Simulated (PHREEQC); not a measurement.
Part of a PHREEQC output (ion-association model, wateq4f.dat) (species under 1e-09 mol/kgw left out):

```
Initial solution 1.

-----------------------------Solution composition------------------------------

	Elements           Molality       Moles

	K                 1.520e-04   1.520e-04
	Na                1.300e-01   1.300e-01
	Si                7.600e-05   7.600e-05

----------------------------Description of solution----------------------------

                                       pH  =  12.985      Charge balance
                                       pe  =   4.000
                        Activity of water  =   0.996
                 Ionic strength (mol/kgw)  =   1.302e-01
                       Mass of water (kg)  =   1.000e+00
                 Total alkalinity (eq/kg)  =   1.302e-01
                       Temperature (°C)  =  25.00
                  Electrical balance (eq)  =   8.327e-17
 Percent error, 100*(Cat-|An|)/(Cat+|An|)  =   0.00
                               Iterations  =  12
                                  Total H  = 1.111426e+02
                                  Total O  = 5.563655e+01

----------------------------Distribution of species----------------------------

                                               Log       Log       Log    mole V
   Species          Molality    Activity  Molality  Activity     Gamma  cm³/mol

   OH-             1.300e-01   9.638e-02    -0.886    -1.016    -0.130     (0)
   H2O             5.551e+01   9.956e-01     1.744    -0.002     0.000     18.07
K             1.520e-04
   K+              1.520e-04   1.132e-04    -3.818    -3.946    -0.128     (0)
Na            1.300e-01
   Na+             1.300e-01   9.974e-02    -0.886    -1.001    -0.115     (0)
Si            7.600e-05
   H2SiO4-2        4.415e-05   1.571e-05    -4.355    -4.804    -0.449     (0)
   H3SiO4-         3.183e-05   2.388e-05    -4.497    -4.622    -0.125     (0)
   H4SiO4          1.625e-08   1.675e-08    -7.789    -7.776     0.013     (0)

------------------------------Saturation indices-------------------------------

  Phase               SI** log IAP   log K(298 K,   1 atm)

  Chalcedony       -4.22     -7.77   -3.55  SiO2
  Cristobalite     -4.19     -7.77   -3.59  SiO2
  H2(g)           -33.97    -37.12   -3.15  H2
  H2O(g)           -1.51     -0.00    1.51  H2O
  O2(g)           -15.25    -18.14   -2.89  O2
  Quartz           -3.79     -7.77   -3.98  SiO2
  Silicagel        -4.75     -7.77   -3.02  SiO2
  SiO2(a)          -5.06     -7.77   -2.71  SiO2

**For a gas, SI = log10(fugacity). Fugacity = pressure * phi / 1 atm.
  For ideal gases, phi = 1.
```

Q: What share of the Si does its main species hold, and what mean charge does dissolved Si carry?

A: H2SiO4-2 holds 58 % of the Si; over all its species the charge per Si is -1.58.

No solid was allowed to form. Species that the database lacks are ignored. Rows of some solids may be left out of the saturation table. The pe isn't typed and stays at its default of 4, so the indices of metals, sulfur and redox gases mean little.
